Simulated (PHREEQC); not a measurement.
Solution (25 °C): 0.011 mol HF, 0.0045 mol NH4HF2, 5.9e-05 mol H2SiF6 and 0.0016 mol HCl per kg of water. Closed to the air; pH follows from the charge balance.

Computed with PHREEQC (ion-association model, wateq4f.dat).

Each row changes one thing in this solution. No solid was allowed to form.

| case | pH | ionic strength (mol/kgw) | HF (mol/kgw) | F- (mol/kgw) | H2F2 (mol/kgw) | HF2- (mol/kgw) |
|---|---|---|---|---|---|---|
| as made | 2.68 | 0.00682 | 0.0137 | 0.00479 | 0.000491 | 0.000253 |
| temperature from 25 to 65 °C | 2.88 | 0.00598 | 0.0153 | 0.00394 | 0.000130 | 0.000265 |
| H2SiF6 left out | 2.69 | 0.00671 | 0.0137 | 0.00486 | 0.000487 | 0.000255 |
| 0.00015 mol/kgw LiI added | 2.68 | 0.00697 | 0.0137 | 0.00479 | 0.000491 | 0.000253 |
| diluted 10-fold with water | 3.16 | 0.00117 | 0.00101 | 0.00101 | 2.65e-6 | 3.89e-6 |
| 0.0094 mol/kgw NaAsO2 added | 3.38 | 0.0144 | 0.00679 | 0.0123 | 0.000121 | 0.000321 |
| HF left out | 3.02 | 0.00559 | 0.00498 | 0.00375 | 6.48e-5 | 7.17e-5 |

Species that the database lacks are ignored. At this temperature some constants are extrapolated from 25 °C, and those without enthalpy data are left unchanged. SiF6-2 is the database's only silicon fluoride.
